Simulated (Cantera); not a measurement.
A freely propagating, adiabatic, planar premixed flame of C2H6 : O2 : N2 = 1 : 2.33 : 7.47 (molar parts), equivalence ratio 1.5, unburnt at 550 K and 1.30 bar; mixture-averaged transport, grid criteria slope 0.08 and curve 0.16, no radiation.

Computed with Cantera and GRI-Mech 3.0 (53 species, 325 reactions). Burning velocities carry a grid error of a few per cent, more on coarse grids.

### Question
How do the results move with these cheaper or finer settings: unity-Lewis-number transport; multicomponent transport; multicomponent+Soret transport; grid criteria slope 0.5, curve 1; grid criteria slope 0.25, curve 0.5; grid criteria slope 0.03, curve 0.06?

### Answer
| setting | laminar burning velocity | thermal thickness | peak x(CH2CO) | peak x(CH2O) | grid points |
|---|---|---|---|---|---|
| as above | 85.8 cm/s | 0.292 mm | 0.00179 | 0.00282 | 148 |
| unity-Lewis-number transport | 62.0 cm/s | 0.353 mm | 0.00112 | 0.00189 | 148 |
| multicomponent transport | 85.5 cm/s | 0.297 mm | 0.00181 | 0.00283 | 148 |
| multicomponent+Soret transport | 85.3 cm/s | 0.292 mm | 0.00182 | 0.00291 | 150 |
| grid criteria slope 0.5, curve 1 | 91.3 cm/s | 0.329 mm | 0.00179 | 0.00286 | 35 |
| grid criteria slope 0.25, curve 0.5 | 86.9 cm/s | 0.307 mm | 0.00179 | 0.00282 | 59 |
| grid criteria slope 0.03, curve 0.06 | 84.9 cm/s | 0.288 mm | 0.00179 | 0.00284 | 369 |
The base run took about 4 core-seconds (a rough figure).
Unity Lewis numbers drop preferential diffusion, which matters most where H2 and H carry the flame; Soret adds thermal diffusion.
